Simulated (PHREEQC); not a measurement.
Part of a PHREEQC output (ion-association model, phreeqc.dat) (species under 1e-09 mol/kgw left out):

```
Initial solution 1.

-----------------------------Solution composition------------------------------

	Elements           Molality       Moles

	B                 6.100e-05   6.100e-05
	F                 7.724e-02   7.724e-02
	N(-3)             5.600e-01   5.600e-01
	Na                6.100e-05   6.100e-05
	P                 2.800e-01   2.800e-01

----------------------------Description of solution----------------------------

                                       pH  =   6.974      Charge balance
                                       pe  =   4.000
    Specific Conductance (µS/cm,  44°C)  = 59524
                        Density (g/cm³)  =   1.01347
                               Volume (L)  =   1.02473
                        Activity of water  =   0.984
                 Ionic strength (mol/kgw)  =   7.533e-01
                       Mass of water (kg)  =   1.000e+00
                 Total alkalinity (eq/kg)  =   2.028e-01
                       Temperature (°C)  =  44.00
                  Electrical balance (eq)  =   1.868e-16
 Percent error, 100*(Cat-|An|)/(Cat+|An|)  =   0.00
                               Iterations  =  10
                                  Total H  = 1.136098e+02
                                  Total O  = 5.662640e+01

----------------------------Distribution of species----------------------------

                                               Log       Log       Log    mole V
   Species          Molality    Activity  Molality  Activity     Gamma  cm³/mol

   OH-             5.947e-07   3.515e-07    -6.226    -6.454    -0.228     -2.01
   H+              1.424e-07   1.061e-07    -6.847    -6.974    -0.128      0.00
   H2O             5.551e+01   9.844e-01     1.744    -0.007     0.000     18.19
B             6.100e-05
   H3BO3           5.729e-05   6.814e-05    -4.242    -4.167     0.075     40.39
   BF(OH)3-        1.996e-06   1.493e-06    -5.700    -5.826    -0.126     (0)
   BF2(OH)2-       1.028e-06   7.687e-07    -5.988    -6.114    -0.126     (0)
   H2BO3-          6.844e-07   5.120e-07    -6.165    -6.291    -0.126     (0)
   BF3OH-          3.998e-09   2.991e-09    -8.398    -8.524    -0.126     (0)
F             7.724e-02
   F-              7.722e-02   4.564e-02    -1.112    -1.341    -0.228     -0.45
   HF              8.706e-06   1.036e-05    -5.060    -4.985     0.075     13.18
   HF2-            2.694e-06   2.015e-06    -5.570    -5.696    -0.126     23.51
   BF(OH)3-        1.996e-06   1.493e-06    -5.700    -5.826    -0.126     (0)
   BF2(OH)2-       1.028e-06   7.687e-07    -5.988    -6.114    -0.126     (0)
   NaF             8.776e-07   1.044e-06    -6.057    -5.981     0.075      7.82
   BF3OH-          3.998e-09   2.991e-09    -8.398    -8.524    -0.126     (0)
N(-3)         5.600e-01
   NH4+            5.552e-01   3.005e-01    -0.256    -0.522    -0.267     18.78
   NH3             4.776e-03   5.681e-03    -2.321    -2.246     0.075     24.85
Na            6.100e-05
   Na+             5.601e-05   3.974e-05    -4.252    -4.401    -0.149      0.21
   NaHPO4-         4.108e-06   2.717e-06    -5.386    -5.566    -0.179    101.01
   NaF             8.776e-07   1.044e-06    -6.057    -5.981     0.075      7.82
P             2.800e-01
   HPO4-2          1.980e-01   3.507e-02    -0.703    -1.455    -0.752      9.59
   H2PO4-          8.196e-02   5.422e-02    -1.086    -1.266    -0.179     34.74
   PO4-3           1.762e-05   2.129e-07    -4.754    -6.672    -1.918    -17.72
   NaHPO4-         4.108e-06   2.717e-06    -5.386    -5.566    -0.179    101.01
   H3PO4           8.811e-07   1.048e-06    -6.055    -5.980     0.075     48.22

------------------------------Saturation indices-------------------------------

  Phase               SI** log IAP   log K(317 K,   1 atm)

  H2(g)           -22.04    -25.18   -3.13  H2
  H2O(g)           -1.05     -0.01    1.05  H2O
  NH3(g)           -3.67     -2.25    1.43  NH3
  O2(g)           -33.27    -36.28   -3.00  O2

**For a gas, SI = log10(fugacity). Fugacity = pressure * phi / 1 atm.
  For ideal gases, phi = 1.
```

Problem. What share of the P does its main species hold, and what mean charge does dissolved P carry?

Solution. HPO4-2 holds 71 % of the P; over all its species the charge per P is -1.71.

No solid was allowed to form. Ionic strength above about 0.7 mol/kgw puts this run outside the model's range. Complexes and solids missing from the database can't appear. At this temperature some constants are extrapolated from 25 °C, and those without enthalpy data are left unchanged. Real BF4- forms and hydrolyses slowly; the run takes it at equilibrium. Rows of some solids may be left out of the saturation table. The pe isn't typed and stays at its default of 4, so the indices of metals, sulfur and redox gases mean little. Solids whose constants lack an enthalpy keep their 25 °C log K in the table.
